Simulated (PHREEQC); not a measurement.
Predominance of Mn at 25 °C: total Mn 0.0003 mol/kgw, in an inert sodium salt; pH is set by adding NaOH or an inert acid, and the ionic strength runs from 0.0026 to 0.53 mol/kgw over the map. No CO2 enters from the air. The second axis is log10 of total C(4) in mol/kgw; Mn is present as Mn(2), closed to oxygen. The run lets Rhodochrosite, Pyrochroite precipitate or redissolve, and no other solid.  Each point names the form that holds most of the Mn.

The numbers come from PHREEQC with the ion-association model, wateq4f.dat.

Problem. At log total C(4) = -1, how does the predominant form change with pH (grid from 4 to 13, step 0.75)?

Solution. Mn+2 at pH 4 to 5.5; Rhodochrosite (solid) at pH 6.25 to 11.5; Pyrochroite (solid) at pH 12.25 to 13.

Problem. At log total C(4) = -5.5, how does the predominant form change with pH (grid from 4 to 13, step 0.75)?

Solution. Mn+2 at pH 4 to 9.25; Pyrochroite (solid) at pH 10 to 13.

Phases and species missing from the database can't appear, and slow reactions may keep a real system off this map.
